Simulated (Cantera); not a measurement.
A perfectly stirred reactor is fed with CH4 : H2O = 1 : 4.5 (molar parts), at 0.570 bar; it is held at 2050 K, and followed from long to short residence time.

Model: GRI-Mech 3.0 (53 species, 325 reactions), integrated in Cantera.

```csv
quantity,before,after
x(CH4) at τ = 8.40 s,3.77e-5,0.0119
x(H2O) at τ = 8.40 s,0.442,0.471
x(CH2O) at τ = 8.40 s,4.97e-8,4.16e-7
x(CH3) at τ = 8.40 s,3.35e-6,4.57e-5
x(H2O2) at τ = 8.40 s,4.08e-10,2.92e-12
x(CH4) at τ = 58.0 ms,0.00424,0.0816
x(H2O) at τ = 58.0 ms,0.455,0.723
x(CH2O) at τ = 58.0 ms,4.42e-6,1.09e-5
x(CH3) at τ = 58.0 ms,0.000360,0.000408
x(H2O2) at τ = 58.0 ms,3.97e-10,1.18e-11
```

Problem. What was changed between the two runs?
A) pressure from 0.570 bar to 16.0 bar
B) H2O 4.5 to 9.7 parts
C) pressure from 0.570 bar to 19.0 bar
D) temperature 2050 to 1650 K

Solution. D, temperature 2050 to 1650 K
